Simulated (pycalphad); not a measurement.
CALPHAD calculation (pycalphad, COST 507 light-alloy database (1999)), 1 atm. The data set is of 1999 and partly superseded. Not assessed as a whole: an extrapolation from subsystems, which can miss ternary compounds. Diffusion is slow at the low end, where real alloys seldom reach equilibrium.

# Ti-5.277V-6.075Si (wt.%): equilibrium cooling sequence

```tsv
T (K)	phases above	phases below
1695.6	LIQUID	BCC_A2 + LIQUID
1609.1	BCC_A2 + LIQUID	BCC_A2 + SI3TI5
1335.3	BCC_A2 + SI3TI5	BCC_A2 + SI3TI5 + SITI3
1322.6	BCC_A2 + SI3TI5 + SITI3	BCC_A2 + SITI3
1024.5	BCC_A2 + SITI3	BCC_A2 + HCP_A3 + SITI3
```

Changes were sought between steps of 100 K, so a narrower field can be missed.

Database names, with the compositions (at.%) that they take in these runs: SI3TI5: Ti 64 Si 36; SITI3: Ti 75 Si 25. BCC_A2 is bcc; HCP_A3 is hcp.
